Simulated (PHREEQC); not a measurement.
0.3 g of hydrous ferric oxide (600 m²/g; 0.2 weak and 0.005 strong sites per Fe, Dzombak-Morel constants, diffuse double layer) in 1 kg of water with 0.05 mol/kgw of an inert sodium salt and 1.2 mmol/kgw SrCl2, at 25 °C; the pH is set by adding NaOH or the inert anion's acid. Oxygen alone is held at its pressure in air (log pO2 = -0.68). CO2 from the air is kept out. Precipitation was switched off in this run.

Base run: PHREEQC, ion-association model, wateq4f.dat. Each further column changes one thing. The table gives surface charge σ (C/m²).

```tsv
pH	base	background salt from 0.05 to 0.005 mol/kgw	oxide from 0.3 to 1.5 g/kgw	0.0027 mol/kgw MgCl2 added
4	0.297	0.209	0.298	…
4.5	0.242	0.154	0.243	0.249
5	0.184	0.108	0.185	0.191
5.5	0.133	0.073	0.133	0.138
6	0.091	…	0.091	0.096
6.5	0.059	…	0.059	0.063
7.5	0.020	…	0.020	0.028
8	0.006	0.003	0.006	0.025
8.5	-0.005	…	-0.006	0.024
9	-0.012	-0.004	-0.014	0.024
9.5	-0.014	-0.005	-0.022	0.024
10	-0.015	-0.005	-0.031	…
```

### Question
Complete the blanks.

### Answer

- 4, 0.0027 mol/kgw MgCl2 added: 0.303
- 6, background salt from 0.05 to 0.005 mol/kgw: 0.047
- 6.5, background salt from 0.05 to 0.005 mol/kgw: 0.029
- 7.5, background salt from 0.05 to 0.005 mol/kgw: 0.009
- 8.5, background salt from 0.05 to 0.005 mol/kgw: -0.002
- 10, 0.0027 mol/kgw MgCl2 added: 0.023

 In at least one series the solution becomes supersaturated in solids that the run did not let form, among them Brucite.
